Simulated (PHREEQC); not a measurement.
Dissolve 0.02 mol KH2PO4, 0.1 mol Na2CO3 and 0.15 mol NaCl per kg of water at 9 °C. Closed to the air; pH follows from the charge balance.

Equilibrium calculation in PHREEQC: ion-association model, phreeqc.dat.

No solid was allowed to form.

Predict the pH, ionic strength.

pH 10.45; ionic strength 0.404 mol/kgw.

In which forms is C present?

CO3-2 48 %, NaCO3- 30 %, HCO3- 20 %, NaHCO3 1.8 % of the C.

Complexes and solids missing from the database can't appear. Away from 25 °C the constants follow the database's enthalpies or fits; those with neither stay at their 25 °C values.
